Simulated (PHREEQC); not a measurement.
Part of a PHREEQC output (ion-association model, wateq4f.dat) (species under 1e-09 mol/kgw left out):

```
Initial solution 1.

-----------------------------Solution composition------------------------------

	Elements           Molality       Moles

	B                 3.500e-05   3.500e-05
	F                 1.110e-02   1.110e-02
	S(6)              6.700e-04   6.700e-04
	Si                1.600e-03   1.600e-03

----------------------------Description of solution----------------------------

                                       pH  =   2.697      Charge balance
                                       pe  =   4.000
                        Activity of water  =   1.000
                 Ionic strength (mol/kgw)  =   2.576e-03
                       Mass of water (kg)  =   1.000e+00
                 Total alkalinity (eq/kg)  =  -1.244e-02
                       Temperature (°C)  =  92.00
                  Electrical balance (eq)  =  -2.210e-14
 Percent error, 100*(Cat-|An|)/(Cat+|An|)  =  -0.00
                               Iterations  =  15
                                  Total H  = 1.110305e+02
                                  Total O  = 5.551498e+01

----------------------------Distribution of species----------------------------

                                               Log       Log       Log    mole V
   Species          Molality    Activity  Molality  Activity     Gamma  cm³/mol

   H+              2.134e-03   2.011e-03    -2.671    -2.697    -0.026      0.00
   H2O             5.551e+01   9.997e-01     1.744    -0.000     0.000     18.69
B             3.500e-05
   H3BO3           2.188e-05   2.189e-05    -4.660    -4.660     0.000     (0)
   BF4-            9.372e-06   8.775e-06    -5.028    -5.057    -0.029     (0)
   BF2(OH)2-       2.241e-06   2.098e-06    -5.650    -5.678    -0.029     (0)
   BF3OH-          1.494e-06   1.399e-06    -5.826    -5.854    -0.029     (0)
   BF(OH)3-        1.358e-08   1.272e-08    -7.867    -7.896    -0.029     (0)
F             1.110e-02
   HF              9.495e-03   9.501e-03    -2.022    -2.022     0.000     (0)
   F-              8.777e-04   8.226e-04    -3.057    -3.085    -0.028     (0)
   SiF6-2          9.670e-05   7.508e-05    -4.015    -4.124    -0.110     (0)
   HF2-            3.419e-05   3.204e-05    -4.466    -4.494    -0.028     (0)
   H2F2            1.603e-05   1.604e-05    -4.795    -4.795     0.000     (0)
   BF4-            9.372e-06   8.775e-06    -5.028    -5.057    -0.029     (0)
   BF2(OH)2-       2.241e-06   2.098e-06    -5.650    -5.678    -0.029     (0)
   BF3OH-          1.494e-06   1.399e-06    -5.826    -5.854    -0.029     (0)
   BF(OH)3-        1.358e-08   1.272e-08    -7.867    -7.896    -0.029     (0)
S(6)          6.700e-04
   SO4-2           3.455e-04   2.682e-04    -3.462    -3.572    -0.110     (0)
   HSO4-           3.245e-04   3.045e-04    -3.489    -3.516    -0.028     (0)
Si            1.600e-03
   H4SiO4          1.503e-03   1.504e-03    -2.823    -2.823     0.000     (0)
   SiF6-2          9.670e-05   7.508e-05    -4.015    -4.124    -0.110     (0)

------------------------------Saturation indices-------------------------------

  Phase               SI** log IAP   log K(365 K,   1 atm)

  Chalcedony        0.09     -2.82   -2.92  SiO2
  Cristobalite      0.02     -2.82   -2.85  SiO2
  H2(g)           -13.39    -16.78   -3.39  H2
  H2O(g)           -0.09     -0.00    0.09  H2O
  O2(g)           -38.05    -41.17   -3.11  O2
  Quartz            0.35     -2.82   -3.17  SiO2
  Silicagel        -0.40     -2.82   -2.42  SiO2
  SiO2(a)          -0.56     -2.82   -2.26  SiO2

**For a gas, SI = log10(fugacity). Fugacity = pressure * phi / 1 atm.
  For ideal gases, phi = 1.
```

Problem. What share of the S does its main species hold, and what mean charge does dissolved S carry?

Solution. SO4-2 holds 52 % of the S; over all its species the charge per S is -1.52.

Precipitation was switched off in this run. Examples of supersaturated solids here: Quartz (slow to form), Chalcedony (slow to form). Others may be too. Complexes and solids missing from the database can't appear. Constants without temperature data keep their 25 °C values here. SiF6-2 is the database's only silicon fluoride. Real BF4- forms and hydrolyses slowly; the run takes it at equilibrium. Rows of some solids may be left out of the saturation table. The pe isn't typed and stays at its default of 4, so the indices of metals, sulfur and redox gases mean little. Solids whose constants lack an enthalpy keep their 25 °C log K in the table.
